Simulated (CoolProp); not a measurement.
A single-stage vapour-compression cycle with the fluid: evaporating at 223.15 K (dew point), condensing at 256.15 K (bubble point), superheat 0 K, subcooling 5 K, compressor efficiency 0.9, no pressure losses. The same conditions are run with several fluids, on thermodynamics alone (safety and materials aside).

Model: reference Helmholtz-energy equation of state of each fluid (dimethyl ether: Wu 2011; R22: Kamei 1995; R1234yf: Lemmon 2022; R125: Lemmon 2005; R134a: Tillner-Roth 1994; ethylene: Smukala 2000), in CoolProp.

| fluid | cooling COP | pressure ratio | discharge temperature (K) | refrigerating effect (kJ/kg) | volumetric capacity (kJ/m³) |
|---|---|---|---|---|---|
| dimethyl ether | 5.60 | 4.81 | 284.4 | 431 | 318 |
| R22 | 5.52 | 4.26 | 290.0 | 209 | 644 |
| R1234yf | 5.53 | 4.56 | 263.1 | 158 | 369 |
| R125 | 5.44 | 4.09 | 263.9 | 133 | 827 |
| R134a | 5.57 | 5.12 | 273.7 | 197 | 324 |
| ethylene | 4.79 | 2.57 | 283.8 | 301 | 5830 |
